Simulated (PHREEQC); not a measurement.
## Buffer (model solution)

Make-up at 25 °C: 0.029 mol/kgw NaHSO4, 0.013 mol/kgw K2HPO4, 0.005 mol/kgw KCl and 0.024 mol/kgw Na2CO3. Closed to the air; pH follows from the charge balance.

Model: ion-association model, phreeqc.dat, run in PHREEQC.

Give the saturation index SI = log(IAP/K) of Halite (NaCl), Sylvite (KCl), before anything precipitates. Which could form?

Halite -5.25; Sylvite -4.99. All of them are undersaturated. (pH 7.30.)

A positive SI says that a solid can form, not how fast.
